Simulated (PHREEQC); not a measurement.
**Arsenic or selenium liquor (model solution)**

Solution (20 °C): 8.9 mmol/kgw NaAsO2 and 39 mmol/kgw NH3. Closed to the air; pH follows from the charge balance.

All values are PHREEQC results (ion-association model, wateq4f.dat), not measurements.

```
Item                       Result
----------------  ---------------
pH                          11.10
ionic strength    0.00975 mol/kgw
total alkalinity      47.9 meq/kg
```

```
species  molality  activity   log γ
-------  --------  --------  ------
NH3        0.0382    0.0382   0.000
Na+       0.00890   0.00805  -0.043
H2AsO3-   0.00879   0.00794  -0.044
OH-      0.000947  0.000855  -0.045
NH4+     0.000842  0.000761  -0.044
H3AsO3   0.000107  0.000108   0.001
HAsO3-2   2.40e-6   1.60e-6  -0.176
```

This is a speciation only: nothing precipitates in the calculation. Complexes and solids missing from the database can't appear.
